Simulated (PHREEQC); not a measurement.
PHREEQC input (Pitzer model, pitzer.dat):

```
SOLUTION 1
  temp 34
  units mol/kgw
  pH 7 charge
  Cl 1.18
  Ca 0.59
END
```

Output (species under 1e-10 mol/kgw left out):

```
Initial solution 1.

-----------------------------Solution composition------------------------------

	Elements           Molality       Moles

	Ca                5.900e-01   5.900e-01
	Cl                1.180e+00   1.180e+00

----------------------------Description of solution----------------------------

                                       pH  =   6.480      Charge balance
                                       pe  =   4.000
    Specific Conductance (µS/cm,  34°C)  = 84866
                        Density (g/cm³)  =   1.04533
                               Volume (L)  =   1.01928
                        Activity of water  =   0.971
                 Ionic strength (mol/kgw)  =   1.770e+00
                       Mass of water (kg)  =   1.000e+00
                 Total alkalinity (eq/kg)  =  -7.880e-17
                       Temperature (°C)  =  34.00
                  Electrical balance (eq)  =   6.074e-15
 Percent error, 100*(Cat-|An|)/(Cat+|An|)  =   0.00
                               Iterations  =   6
                         Gamma iterations  =   4
                      Osmotic coefficient  =   0.93123
                         Density of water  =   0.99437
                                  Total H  = 1.110124e+02
                                  Total O  = 5.550622e+01

----------------------------Distribution of species----------------------------

                                                    MacInnes  MacInnes
                                MacInnes       Log       Log       Log    mole V
   Species          Molality    Activity  Molality  Activity     Gamma  cm³/mol

   H+              3.338e-07   3.315e-07    -6.477    -6.480    -0.003      0.00
   OH-             3.338e-07   5.713e-08    -6.477    -7.243    -0.767     -0.60
   H2O             5.551e+01   9.707e-01     1.744    -0.013     0.000     18.12
Ca            5.900e-01
   Ca+2            5.900e-01   1.492e-01    -0.229    -0.826    -0.597    -15.82
Cl            1.180e+00
   Cl-             1.180e+00   6.865e-01     0.072    -0.163    -0.235     19.44

------------------------------Saturation indices-------------------------------

  Phase               SI** log IAP   log K(307 K,   1 atm)

  H2O(g)           -1.29     -0.01    1.28  H2O
  Portlandite     -10.12    -15.31   -5.19  Ca(OH)2

**For a gas, SI = log10(fugacity). Fugacity = pressure * phi / 1 atm.
  For ideal gases, phi = 1.
```

This is a speciation only: nothing precipitates in the calculation. Rows of some solids may be left out of the saturation table. The pe isn't typed and stays at its default of 4, so the indices of metals, sulfur and redox gases mean little. Solids whose constants lack an enthalpy keep their 25 °C log K in the table.
